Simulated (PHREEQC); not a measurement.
Part of a PHREEQC output (ion-association model, phreeqc.dat) (species under 1e-09 mol/kgw left out):

```
Initial solution 1.

-----------------------------Solution composition------------------------------

	Elements           Molality       Moles

	Cl                3.700e-02   3.700e-02
	N(-3)             1.980e-02   1.980e-02
	Na                4.260e-02   4.260e-02
	P                 1.270e-02   1.270e-02

----------------------------Description of solution----------------------------

                                       pH  =   8.023      Charge balance
                                       pe  =   4.000
    Specific Conductance (µS/cm,  25°C)  = 6290
                        Density (g/cm³)  =   1.00197
                               Volume (L)  =   1.00189
                        Activity of water  =   0.998
                 Ionic strength (mol/kgw)  =   7.266e-02
                       Mass of water (kg)  =   1.000e+00
                 Total alkalinity (eq/kg)  =   1.270e-02
                       Temperature (°C)  =  25.00
                           Pressure (atm)  = 50.00
                  Electrical balance (eq)  =  -1.194e-12
 Percent error, 100*(Cat-|An|)/(Cat+|An|)  =  -0.00
                               Iterations  =   7
                                  Total H  = 1.111043e+02
                                  Total O  = 5.555702e+01

----------------------------Distribution of species----------------------------

                                               Log       Log       Log    mole V
   Species          Molality    Activity  Molality  Activity     Gamma  cm³/mol

   OH-             1.417e-06   1.114e-06    -5.849    -5.953    -0.105     -3.63
   H+              1.129e-08   9.474e-09    -7.947    -8.023    -0.076      0.00
   H2O             5.551e+01   9.981e-01     1.744    -0.001     0.000     18.03
Cl            3.700e-02
   Cl-             3.700e-02   2.922e-02    -1.432    -1.534    -0.103     18.32
N(-3)         1.980e-02
   NH4+            1.895e-02   1.463e-02    -1.722    -1.835    -0.112     18.23
   NH3             8.545e-04   8.689e-04    -3.068    -3.061     0.007     24.50
Na            4.260e-02
   Na+             4.223e-02   3.395e-02    -1.374    -1.469    -0.095     -0.99
   NaHPO4-         3.676e-04   2.969e-04    -3.435    -3.527    -0.093     38.65
P             1.270e-02
   HPO4-2          1.147e-02   4.780e-03    -1.940    -2.321    -0.380      7.78
   H2PO4-          8.579e-04   6.929e-04    -3.067    -3.159    -0.093     33.44
   NaHPO4-         3.676e-04   2.969e-04    -3.435    -3.527    -0.093     38.65
   PO4-3           1.964e-06   2.408e-07    -5.707    -6.618    -0.912    -20.78

------------------------------Saturation indices-------------------------------

  Phase               SI** log IAP   log K(298 K,  50 atm)

  H2(g)           -24.10    -27.22   -3.13  H2
  H2O(g)           -1.49     -0.00    1.49  H2O
  Halite           -4.58     -3.00    1.58  NaCl
  NH3(g)           -4.84     -3.06    1.77  NH3
  O2(g)           -35.06    -37.98   -2.92  O2

**For a gas, SI = log10(fugacity). Fugacity = pressure * phi / 1 atm.
  For ideal gases, phi = 1.
```

Question: What share of the P does its main species hold, and what mean charge does dissolved P carry?

Answer: HPO4-2 holds 90 % of the P; over all its species the charge per P is -1.90.

This is a speciation only: nothing precipitates in the calculation. Under pressure, the constants of complexes without a molar volume in the database are unreliable. Rows of some solids may be left out of the saturation table. The pe isn't typed and stays at its default of 4, so the indices of metals, sulfur and redox gases mean little. Solids without a molar volume get a wrong pressure term in the table.
